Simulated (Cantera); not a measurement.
A closed system holds: 1 mol TEOS, a varied amount of N2O, 0.38 mol H2, equilibrated at 17.0 mbar.

Method: chemical equilibrium by Gibbs-energy minimisation in Cantera with the NASA 1993 tables (ideal gas, pure condensed phases). Candidate condensed phases: C, C6H6, C7H8, C8H18, H2O, Si, SiC, SiO2, Si2N2O, Si3N4; 151 gas species. The feed counts by its element totals alone. Mutual solubility and eutectic melting of coexisting phases are not modelled. The tables hold silica as quartz up to 1696 K and as liquid above; real silica turns to tridymite and cristobalite and melts near 1996 K. Kinetics and transport are ignored.

Stable condensed phases, one row left out:

```
T in °C \ n(N2O) in mol
         0.12 0.24 0.47 0.93  1.8  3.6    7   14   27
   1250     A    A    A    A    B    B    C    C    C
   1200     A    D    D    B    B    B    C    C    C
   1100     E    E    E    B    B    B    C    C    C
   1050     E    E    E    B    B    B    C    C    C
   1000     F    F    F    E    E    E    C    C    C
    950     F    F    F    F    F    F    C    C    C
    900     F    F    F    F    F    F    C    C    C
    850     F    F    F    F    F    F    C    C    C
    800     F    F    F    F    F    F    C    C    C
    750     F    F    F    F    F    F    C    C    C
    700     F    F    F    F    F    F    C    C    C
    650     F    F    F    F    F    F    C    C    C
```

A: C + SiC; B: C + Si2N2O; C: SiO2; D: C + SiC + Si2N2O; E: C + SiO2 + Si2N2O; F: C + SiO2.

### Question
Give the row for 1150 °C.

### Answer
0.12: C + SiC + Si2N2O; 0.24: C + SiC + Si2N2O; 0.47: C + SiC + Si2N2O; 0.93: C + Si2N2O; 1.8: C + Si2N2O; 3.6: C + Si2N2O; 7: SiO2; 14: SiO2; 27: SiO2.
